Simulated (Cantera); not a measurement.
A closed system holds: 1 mol CCl4, 0.38 mol HCl, 0.11 mol H2, held at 1.00 Torr.

Method: chemical equilibrium by Gibbs-energy minimisation in Cantera with the NASA 1993 tables (ideal gas, pure condensed phases). Candidate condensed phases: C, C6H6, C7H8, C8H18; 91 gas species. Rates play no part. All values below are at 1677 °C.

Base state: Cl 0.860, HCl 0.137, Cl2 0.00268, H 0.000118, H2 1.41e-5 (mole fractions); condensed: C(graphite).

Question: What changes in the equilibrium state with this change: pressure from 1.00 Torr to 9.00 Torr?

Answer: 
| species | before | after |
|---|---|---|
| Cl | 0.860 | 0.837 |
| HCl | 0.137 | 0.140 |
| Cl2 | 0.00268 | 0.0229 |
| H | 0.000118 | 1.37e-5 |
| C2Cl2 | 1.27e-6 | 1.08e-5 |
| H2 | 1.41e-5 | 1.72e-6 |
| C(graphite), mol | 1.000 | 1.000 |
